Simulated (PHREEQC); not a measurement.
Predominance of Ca at 40 °C: total Ca 1e-05 mol/kgw, in an inert sodium salt; pH is set by adding NaOH or an inert acid, and the ionic strength runs from 0.010 to 0.95 mol/kgw over the map. No CO2 enters from the air. The second axis is log10 of total P in mol/kgw; Ca is present as Ca, under 0.21 atm of O2. The run lets Portlandite, Hydroxyapatite precipitate or redissolve, and no other solid.  Each point names the form that holds most of the Ca.

Model: ion-association model, wateq4f.dat, run in PHREEQC.

```
log total P | pH from 4 to 13 in steps of 0.56
  -1.2 | aaaaadddbbccccccb
 -1.53 | aaaaadddbbbcccccb
 -1.87 | aaaaaaddbbbbcccbb
  -2.2 | aaaaaaaabbbbbbbbb
 -2.53 | aaaaaaaabbbbbbbbb
 -2.87 | aaaaaaaabbbbbbbbb
  -3.2 | aaaaaaaabbbbbbbbb
 -3.53 | aaaaaaaaabbbbbbbb
 -3.87 | aaaaaaaaabbbbbbbb
  -4.2 | aaaaaaaaabbbbbbbb
 -4.53 | aaaaaaaaaabbbbbbb
 -4.87 | aaaaaaaaaabbbbbbb
  -5.2 | aaaaaaaaaaabbbbbb
```

Key: a = Ca+2, b = Hydroxyapatite (solid), c = CaPO4-, d = CaHPO4 (aq).

Phases and species missing from the database can't appear, and slow reactions may keep a real system off this map. H3PO4, which wateq4f.dat lacks, is added to it with the constant of phreeqc.dat. Away from 25 °C the constants follow the database's enthalpies or fits; those with neither stay at their 25 °C values.
